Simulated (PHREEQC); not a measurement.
Solution (25 °C and 50 atm): 120 mmol/kgw (NH4)2SiF6 and 1.4 mmol/kgw H2SO4. Closed to the air; pH follows from the charge balance.

Model: ion-association model, phreeqc.dat, run in PHREEQC.

Q: Give the saturation index SI = log(IAP/K) of Quartz (SiO2), Chalcedony (SiO2), before anything precipitates. Which could form?

A: Quartz +0.90; Chalcedony +0.47. Supersaturated: Quartz, Chalcedony. (pH 2.66.)

Under pressure, the constants of complexes without a molar volume in the database are unreliable. SiF6-2 is the database's only silicon fluoride.
